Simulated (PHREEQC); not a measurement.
NaOH is added in steps, without added water, to 1 kg of water holding 24 mmol/kgw HF, 0.097 mmol/kgw NaF, 0.25 mmol/kgw H4SiO4 and 39 mmol/kgw HCl, at 25 °C. Oxygen alone is held at its pressure in air (log pO2 = -0.68). CO2 from the air is kept out. No solid was allowed to form.

Base run: PHREEQC, ion-association model, wateq4f.dat. Each further column changes one thing. The table gives pH.

| NaOH added (mol) | base | HF replaced by CsF at the same molality | HF left out | 0.016 mol/kgw NH3 added | solids may form |
|---|---|---|---|---|---|
| 0 | 1.46 | [?] | 1.47 | [?] | 1.46 |
| 0.01172 | 1.61 | 2.25 | 1.63 | 1.95 | 1.61 |
| 0.02177 | 1.79 | [?] | [?] | 2.36 | 1.79 |
| 0.0335 | 2.15 | 3.73 | 2.33 | 3.08 | 2.15 |
| 0.04523 | 2.80 | 11.67 | [?] | 4.56 | 2.80 |
| 0.05527 | 3.50 | [?] | [?] | 9.36 | 3.50 |
| 0.067 | 11.47 | 12.33 | 12.34 | 11.49 | 11.47 |

Question: Complete the blanks.

Answer: 
- 0, HF replaced by CsF at the same molality: 1.84
- 0, 0.016 mol/kgw NH3 added: 1.68
- 0.02177, HF replaced by CsF at the same molality: 2.84
- 0.02177, HF left out: 1.83
- 0.04523, HF left out: 11.69
- 0.05527, HF replaced by CsF at the same molality: 12.10
- 0.05527, HF left out: 12.11

wateq4f.dat counts part of the HF as a dimer, H2F2, which phreeqc.dat doesn't know; its constant is uncertain. SiF6-2 is the database's only silicon fluoride. Solids allowed in the column 'solids may form': SiO2(a), Halite.
